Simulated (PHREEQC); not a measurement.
Model water analysis in mmol/kgw, 25 °C, pH 2.06: Na 56; K 0.897; Ca 7.87; Mg 9.97; Cl 32.4; S(6) 40.1; Ba 0.02.

Valence states are taken as typed.

Computed with PHREEQC (Pitzer model, pitzer.dat).

Each row changes one thing in this solution. No solid was allowed to form.

```
case                                               ionic strength (mol/kgw)  SO4-2 (mol/kgw)  HSO4- (mol/kgw)  SI of Gypsum (CaSO4:2H2O)  SI of Barite (BaSO4)
-------------------------------------------------  ------------------------  ---------------  ---------------  -------------------------  --------------------
as made                                                               0.154           0.0317          0.00840                      -0.25                 +2.45
Ca from 7.87 to 23.6 mmol/kgw                                         0.187           0.0329          0.00722                      +0.17            (withheld)
temperature from 25 to 60 °C at the same typed pH                     0.142       (withheld)           0.0163                      -0.33                 +2.02
```

Complete the blanks.


- Ca from 7.87 to 23.6 mmol/kgw, SI of Barite (BaSO4): +2.38
- temperature from 25 to 60 °C at the same typed pH, SO4-2 (mol/kgw): 0.0238

Some of these states are supersaturated (in Barite, Gypsum, for instance). Away from 25 °C the constants follow the database's enthalpies or fits; those with neither stay at their 25 °C values.
